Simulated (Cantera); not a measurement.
An adiabatic, constant-pressure homogeneous reactor starts with 5.43 % C₂H₄, 10.9 % O₂, 83.7 % N₂, equivalence ratio 1.5, at 1775 K and 1350 Torr.

Cantera simulation using GRI-Mech 3.0 (53 species, 325 reactions); the numbers are that mechanism's predictions, not measurements. GRI-Mech 3.0 was tuned for natural gas; its chemistry of ethylene as a main component is partial and can be far from experiment.

x: mole fraction; the columns are a selection and need not sum to one.

| t (s) | T (K) | x C₂H₄ | x O₂ | x HCN | x CO | x HO₂ |
|---|---|---|---|---|---|---|
| 3.00e-6 | 1774 | 0.0542 | 0.109 | <1e-12 | 1.60e-5 | 1.05e-5 |
| 9.98e-6 | 2033 | 0.0110 | 0.0634 | 3.84e-6 | 0.0387 | 0.000298 |
| 3.32e-5 | 2545 | <1e-12 | (withheld) | (withheld) | 0.0768 | (withheld) |
| 0.000111 | 2619 | <1e-12 | (withheld) | (withheld) | 0.0764 | (withheld) |
| 0.000368 | 2698 | <1e-12 | 0.00110 | 5.99e-9 | 0.0758 | 4.52e-7 |
| 0.00122 | 2718 | <1e-12 | 0.000769 | 1.44e-8 | 0.0758 | 3.41e-7 |
| 0.00408 | 2715 | <1e-12 | 0.000738 | 1.80e-8 | 0.0760 | 3.28e-7 |
| 0.0136 | 2715 | <1e-12 | 0.000736 | 1.83e-8 | 0.0760 | 3.27e-7 |
| 0.0451 | 2715 | <1e-12 | 0.000736 | 1.83e-8 | 0.0760 | 3.27e-7 |
| 0.150 | 2715 | <1e-12 | 0.000736 | 1.83e-8 | 0.0760 | 3.27e-7 |
| 0.500 | 2715 | <1e-12 | 0.000736 | 1.83e-8 | 0.0760 | 3.27e-7 |

Task: What belongs in the gaps?

Result: 
- 3.32e-5, x O₂: 0.00326
- 3.32e-5, x HCN: 9.70e-9
- 3.32e-5, x HO₂: 9.58e-7
- 0.000111, x O₂: 0.00223
- 0.000111, x HCN: 1.23e-9
- 0.000111, x HO₂: 7.41e-7
